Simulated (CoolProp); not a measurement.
A single-stage vapour-compression cycle with R1123: evaporating at 232.15 K (dew point), condensing at 263.15 K (bubble point), superheat 0 K, subcooling 5 K, compressor efficiency 0.7, no pressure losses. Each further row changes one setting.

Model: reference Helmholtz-energy equation of state, Akasaka 2020, in CoolProp.

| case | cooling COP | pressure ratio | discharge temperature (K) | refrigerating effect (kJ/kg) | volumetric capacity (kJ/m³) |
|---|---|---|---|---|---|
| as stated | 4.69 | 3.08 | 287.1 | 175 | 2070 |
| evaporating temperature 237.15 K | 5.83 | 2.52 | 282.5 | 177 | 2550 |
| condensing temperature 258.15 K | 5.73 | 2.62 | 279.0 | 182 | 2150 |
| subcooling 10 K | 4.87 | 3.08 | 287.1 | 182 | 2150 |
| superheat 10 K | 4.64 | 3.08 | 297.7 | 183 | 2050 |
| compressor efficiency 0.6 | 4.02 | 3.08 | 293.7 | 175 | 2070 |
